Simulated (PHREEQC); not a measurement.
PHREEQC input (ion-association model, wateq4f.dat):

```
SOLUTION 1
  temp 75
  units mol/kgw
  pH 7 charge
  S(6) 0.0048
  Si 5.7e-05
  C(4) 4.3e-05
END
```

Output (species under 1e-10 mol/kgw left out):

```
Initial solution 1.

-----------------------------Solution composition------------------------------

	Elements           Molality       Moles

	C(4)              4.300e-05   4.300e-05
	S(6)              4.800e-03   4.800e-03
	Si                5.700e-05   5.700e-05

----------------------------Description of solution----------------------------

                                       pH  =   2.215      Charge balance
                                       pe  =   4.000
                        Activity of water  =   1.000
                 Ionic strength (mol/kgw)  =   8.578e-03
                       Mass of water (kg)  =   1.000e+00
                 Total alkalinity (eq/kg)  =  -9.600e-03
                       Total CO2 (mol/kg)  =   4.300e-05
                       Temperature (°C)  =  75.00
                  Electrical balance (eq)  =  -4.337e-19
 Percent error, 100*(Cat-|An|)/(Cat+|An|)  =  -0.00
                               Iterations  =   9
                                  Total H  = 1.110223e+02
                                  Total O  = 5.552573e+01

----------------------------Distribution of species----------------------------

                                               Log       Log       Log    mole V
   Species          Molality    Activity  Molality  Activity     Gamma  cm³/mol

   H+              6.689e-03   6.089e-03    -2.175    -2.215    -0.041      0.00
   H2O             5.551e+01   9.998e-01     1.744    -0.000     0.000     18.48
C(4)          4.300e-05
   CO2             4.300e-05   4.308e-05    -4.367    -4.366     0.001     (0)
   HCO3-           3.736e-09   3.370e-09    -8.428    -8.472    -0.045     (0)
S(6)          4.800e-03
   HSO4-           2.911e-03   2.619e-03    -2.536    -2.582    -0.046     (0)
   SO4-2           1.889e-03   1.244e-03    -2.724    -2.905    -0.181     (0)
Si            5.700e-05
   H4SiO4          5.700e-05   5.711e-05    -4.244    -4.243     0.001     (0)

------------------------------Saturation indices-------------------------------

  Phase               SI** log IAP   log K(348 K,   1 atm)

  Chalcedony       -1.19     -4.24   -3.05  SiO2
  CO2(g)           -2.49     -4.37   -1.87  CO2
  Cristobalite     -1.24     -4.24   -3.01  SiO2
  H2(g)           -12.43    -15.77   -3.34  H2
  H2O(g)           -0.40     -0.00    0.40  H2O
  O2(g)           -43.93    -47.03   -3.10  O2
  Quartz           -0.89     -4.24   -3.35  SiO2
  Silicagel        -1.69     -4.24   -2.55  SiO2
  SiO2(a)          -1.88     -4.24   -2.36  SiO2

**For a gas, SI = log10(fugacity). Fugacity = pressure * phi / 1 atm.
  For ideal gases, phi = 1.
```

This is a speciation only: nothing precipitates in the calculation. Away from 25 °C the constants follow the database's enthalpies or fits; those with neither stay at their 25 °C values. Rows of some solids may be left out of the saturation table. The pe isn't typed and stays at its default of 4, so the indices of metals, sulfur and redox gases mean little. Solids whose constants lack an enthalpy keep their 25 °C log K in the table.
